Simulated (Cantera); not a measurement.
A closed system holds: 1 mol CHF3, 0.35 mol H2, 0.51 mol F2, held at 1000 Pa.

Points: T (K) = 1023, 1173, 1323, 1473, 1623, 1773, 1923, 2073, 2223, 2373, 2523, 2673, 2823.

Cantera's Mixture.equilibrate('TP', solver="vcs", rtol=1e-11, max_steps=5000) on the NASA tables stopped like this:

```
ERROR: FAILURE its = 5001!

*******************************************************************************
CanteraError thrown by MultiPhase::equilibrate:
VCS solver failed. Return code: -1
*******************************************************************************
```

Task: What got this run through?

Result: Several could match; the one computed here: The failure is numerical, not chemical. The same input converged with solver="gibbs", rtol=1e-10, max_steps=50000, and the result passed a check of the equilibrium conditions:
```
log10 of partial pressures in bar; condensed amounts in mol
       T/K        HF         F       CF4       CF2        CF       CF3        C3     C(gr)
      1023    -2.127   -11.488    -2.595   -10.232   -18.038   -10.147   -31.277      0.42
      1173    -2.127    -9.425    -2.595    -8.390   -14.855    -8.657   -25.818      0.42
      1323    -2.127    -7.828    -2.595    -6.971   -12.399    -7.507   -21.609      0.42
      1473    -2.128    -6.556    -2.595    -5.845   -10.446    -6.594   -18.267    0.4198
      1623    -2.128    -5.518    -2.596    -4.931    -8.858    -5.853   -15.553    0.4188
      1773    -2.130    -4.658    -2.604    -4.179    -7.544    -5.243   -13.305    0.4133
      1923    -2.138    -3.938    -2.637    -3.560    -6.443    -4.750   -11.415    0.3935
      2073    -2.162    -3.343    -2.749    -3.074    -5.525    -4.393    -9.804    0.3409
      2223    -2.217    -2.884    -3.071    -2.769    -4.790    -4.253    -8.417    0.2659
      2373    -2.278    -2.591    -3.783    -2.720    -4.256    -4.455    -7.209    0.3032
      2523    -2.317    -2.432    -4.809    -2.877    -3.888    -4.933    -6.150    0.4758
      2673    -2.344    -2.349    -5.952    -3.135    -3.620    -5.532    -5.213    0.6256
      2823    -2.365    -2.313    -7.129    -3.444    -3.421    -6.184    -4.379    0.6536
```

The gas is ideal and each condensed phase is pure. Gases not in the tables: C2F6 and larger saturated fluorocarbons.
